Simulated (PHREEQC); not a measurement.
PHREEQC input (Pitzer model, pitzer.dat):

```
SOLUTION 1
  temp 25
  units mol/kgw
  pH 7 charge
  S(6) 0.457
  Na 0.074
  Si 0.0006
END
```

Output (species under 1e-12 mol/kgw left out):

```
Initial solution 1.

-----------------------------Solution composition------------------------------

	Elements           Molality       Moles

	Na                7.400e-02   7.400e-02
	S(6)              4.570e-01   4.570e-01
	Si                6.000e-04   6.000e-04

----------------------------Description of solution----------------------------

                                       pH  =   0.409      Charge balance
                                       pe  =   4.000
    Specific Conductance (µS/cm,  25°C)  = 138602
                        Density (g/cm³)  =   1.02671
                               Volume (L)  =   1.01928
                        Activity of water  =   0.984
                 Ionic strength (mol/kgw)  =   6.692e-01
                       Mass of water (kg)  =   1.000e+00
                 Total alkalinity (eq/kg)  =  -8.400e-01
                       Temperature (°C)  =  25.00
                  Electrical balance (eq)  =   3.616e-10
 Percent error, 100*(Cat-|An|)/(Cat+|An|)  =   0.00
                               Iterations  =  20
                         Gamma iterations  =   5
                      Osmotic coefficient  =   0.90379
                         Density of water  =   0.99704
                                  Total H  = 1.118548e+02
                                  Total O  = 5.733662e+01

----------------------------Distribution of species----------------------------

                                                    MacInnes  MacInnes
                                MacInnes       Log       Log       Log    mole V
   Species          Molality    Activity  Molality  Activity     Gamma  cm³/mol

   H+              4.891e-01   3.897e-01    -0.311    -0.409    -0.099      0.00
   H2O             5.551e+01   9.835e-01     1.744    -0.007     0.000     18.07
Na            7.400e-02
   Na+             7.400e-02   5.586e-02    -1.131    -1.253    -0.122     -0.51
S(6)          4.570e-01
   HSO4-           3.509e-01   2.486e-01    -0.455    -0.604    -0.150     40.96
   SO4-2           1.061e-01   6.698e-03    -0.974    -2.174    -1.200     18.35
Si            6.000e-04
   H4SiO4          6.000e-04   5.942e-04    -3.222    -3.226    -0.004     52.08

------------------------------Saturation indices-------------------------------

  Phase               SI** log IAP   log K(298 K,   1 atm)

  Chalcedony        0.34     -3.21   -3.55  SiO2
  H2O(g)           -1.51     -0.01    1.50  H2O
  Mirabilite       -3.51     -4.75   -1.24  Na2SO4:10H2O
  Quartz            0.77     -3.21   -3.98  SiO2
  SiO2(a)          -0.55     -3.21   -2.66  SiO2
  Thenardite       -4.38     -4.68   -0.30  Na2SO4

**For a gas, SI = log10(fugacity). Fugacity = pressure * phi / 1 atm.
  For ideal gases, phi = 1.
```

No solid was allowed to form. Complexes and solids missing from the database can't appear. Rows of some solids may be left out of the saturation table. The pe isn't typed and stays at its default of 4, so the indices of metals, sulfur and redox gases mean little.
